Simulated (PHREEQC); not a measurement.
Synthetic water in mg/L, 25 °C, pH 3.16, pe 9.6:

| constituent | mg/L |
|---|---|
| Na | 97.1 |
| K | 25.9 |
| Ca | 235 |
| Mg | 34.5 |
| Cl | 176 |
| S(6) as SO4 | 746 |
| Fe(3) | 0.3 |
| Si as SiO2 | 19.3 |
| Ba | 0.972 |
| Br | 0.937 |
| Pb | 1.48 |

Valence states are taken as typed.

Computed with PHREEQC (ion-association model, wateq4f.dat).

### Question
The ionic strength comes out as 0.0275 mol/kgw. What activity coefficients do HSO4-, Pb+2, FeSO4+, Mg+2, Br- get?

### Answer
HSO4- 0.86, Pb+2 0.53, FeSO4+ 0.86, Mg+2 0.56, Br- 0.86.

No solid was allowed to form. The solution is supersaturated, for example in Barite, Hematite (slow to form), so a real one may precipitate; this is no full list.
